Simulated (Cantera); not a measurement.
Cantera with NASA thermochemical tables; ideal gases at 1 bar, condensed phases pure. Values are per mole of reaction as written; species without (g) are pure solids or liquids, kept so even where they would boil at 1 bar. FeS: taken at fixed stoichiometry.

CS2(g) + 2 FeS ⇌ C + 2 FeS2

| T (K) | ΔH° (kJ) | ΔS° (J/K) | ΔG° (kJ) | log10 K |
|---|---|---|---|---|
| 300 | … | … | … | … |
| 448 | -266.2 | -271.1 | -144.7 | 16.87 |
| 498 | … | … | … | … |
| 548 | … | … | … | … |
| 598 | -271.8 | -281.9 | -103.2 | 9.01 |
| 648 | -273.1 | -284.1 | -89.0 | 7.17 |

Problem. Some entries are withheld; supply them.

Solution. 
- 300, ΔH° (kJ): -256.4
- 300, ΔS° (J/K): -246.3
- 300, ΔG° (kJ): -182.6
- 300, log10 K: 31.79
- 498, ΔH° (kJ): -268.2
- 498, ΔS° (J/K): -275.3
- 498, ΔG° (kJ): -131.1
- 498, log10 K: 13.75
- 548, ΔH° (kJ): -270.0
- 548, ΔS° (J/K): -278.9
- 548, ΔG° (kJ): -117.2
- 548, log10 K: 11.17
